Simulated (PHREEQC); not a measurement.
**Brine (model solution)**

Make-up at 25 °C: 3.7 mol KOH, 0.09 mol CaCl2 and 0.34 mol KBr per kg of water. Closed to the air; pH follows from the charge balance.

Computed with PHREEQC (Pitzer model, pitzer.dat).

**Question.** Give the saturation index SI = log(IAP/K) of Sylvite (KCl), Portlandite (Ca(OH)2), before anything precipitates. Which could form?

**Answer.** Sylvite -1.37; Portlandite +2.68. Supersaturated: Portlandite. (pH 14.89.)

In brines, pH and single-ion activities rest on the MacInnes convention.

A positive SI says that a solid can form, not how fast.
